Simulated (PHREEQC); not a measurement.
Solution A (0.41 mmol/kgw NaAsO2, 0.031 mmol/kgw NaOH and 7.4 mmol/kgw NaCl) is mixed with solution B (0.0093 mol/kgw KOH and 3.3e-05 mol/kgw H4SiO4) at 25 °C; shares are by mass of water, 1 kg in all. The system is closed to oxygen. CO2 from the air is kept out. Solids allowed: Quartz, Arsenolite, Halite. Others were left out.

Equilibrium calculation in PHREEQC: ion-association model, wateq4f.dat.

```
share of solution B     pH  H2AsO3- (mol/kgw)  H3AsO3 (mol/kgw)  H2SiO4-2 (mol/kgw)
-------------------  -----  -----------------  ----------------  ------------------
0                     9.90           0.000353           5.68e-5                   0
0.1                  10.94           0.000364           5.35e-6             2.37e-8
0.2                  11.23           0.000325           2.45e-6                   …
0.3                  11.41           0.000285           1.44e-6                   …
0.4                  11.53           0.000245           9.29e-7             3.81e-7
0.5                  11.62           0.000204           6.20e-7             5.92e-7
0.6                  11.70           0.000163           4.14e-7             8.49e-7
0.7                      …           0.000122           2.67e-7                   …
0.8                      …            8.16e-5           1.56e-7             1.49e-6
0.9                  11.88            4.08e-5           6.91e-8             1.88e-6
1                    11.92                  0                 0             2.31e-6
```

Problem. Complete the blanks.

Solution. 
- 0.2, H2SiO4-2 (mol/kgw): 9.56e-8
- 0.3, H2SiO4-2 (mol/kgw): 2.15e-7
- 0.7, pH: 11.77
- 0.7, H2SiO4-2 (mol/kgw): 1.15e-6
- 0.8, pH: 11.83

Complexes and solids missing from the database can't appear.
